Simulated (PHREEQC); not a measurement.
PHREEQC input (ion-association model, phreeqc.dat):

```
SOLUTION 1
  temp 25
  units mol/kgw
  pH 7 charge
  S(6) 0.08022
  Mn(2) 0.00022
  C(4) 1 CO2(g) -3.5
END
```

Output (species under 1e-10 mol/kgw left out):

```
Initial solution 1.

-----------------------------Solution composition------------------------------

	Elements           Molality       Moles

	C(4)              1.048e-05   1.048e-05  Equilibrium with CO2(g)
	Mn(2)             2.200e-04   2.200e-04
	S(6)              8.022e-02   8.022e-02

----------------------------Description of solution----------------------------

                                       pH  =   1.098      Charge balance
                                       pe  =   4.000
    Specific Conductance (µS/cm,  25°C)  = 32607
                        Density (g/cm³)  =   1.00209
                               Volume (L)  =   1.00578
                        Activity of water  =   0.997
                 Ionic strength (mol/kgw)  =   1.154e-01
                       Mass of water (kg)  =   1.000e+00
                 Total alkalinity (eq/kg)  =  -1.600e-01
                       Total CO2 (mol/kg)  =   1.048e-05
                       Temperature (°C)  =  25.00
                  Electrical balance (eq)  =   1.615e-14
 Percent error, 100*(Cat-|An|)/(Cat+|An|)  =   0.00
                               Iterations  =  17
                                  Total H  = 1.111724e+02
                                  Total O  = 5.582712e+01

----------------------------Distribution of species----------------------------

                                               Log       Log       Log    mole V
   Species          Molality    Activity  Molality  Activity     Gamma  cm³/mol

   H+              9.740e-02   7.982e-02    -1.011    -1.098    -0.086      0.00
   H2O             5.551e+01   9.970e-01     1.744    -0.001     0.000     18.07
C(4)          1.048e-05
   CO2             1.048e-05   1.076e-05    -4.980    -4.968     0.012     34.43
Mn(2)         2.200e-04
   Mn+2            1.554e-04   5.977e-05    -3.808    -4.224    -0.415    -18.04
   MnSO4           6.455e-05   6.629e-05    -4.190    -4.179     0.012     22.54
S(6)          8.022e-02
   HSO4-           6.260e-02   4.840e-02    -1.203    -1.315    -0.112     40.56
   SO4-2           1.756e-02   6.237e-03    -1.756    -2.205    -0.449     15.68
   MnSO4           6.455e-05   6.629e-05    -4.190    -4.179     0.012     22.54

------------------------------Saturation indices-------------------------------

  Phase               SI** log IAP   log K(298 K,   1 atm)

  CO2(g)           -3.50     -4.97   -1.47  CO2	 Pressure   0.0 atm, phi 1.000
  H2(g)           -10.24    -13.35   -3.10  H2
  H2O(g)           -1.50     -0.00    1.50  H2O
  Hausmannite     -56.92      4.11   61.03  Mn3O4
  Manganite       -22.27      3.07   25.34  MnOOH
  O2(g)           -62.80    -65.69   -2.89  O2
  Pyrochroite     -17.23     -2.03   15.20  Mn(OH)2
  Pyrolusite      -33.22      8.16   41.38  MnO2:H2O
  Rhodochrosite   -12.55    -23.68  -11.13  MnCO3

**For a gas, SI = log10(fugacity). Fugacity = pressure * phi / 1 atm.
  For ideal gases, phi = 1.
```

This is a speciation only: nothing precipitates in the calculation. Rows of some solids may be left out of the saturation table. The pe isn't typed and stays at its default of 4, so the indices of metals, sulfur and redox gases mean little.
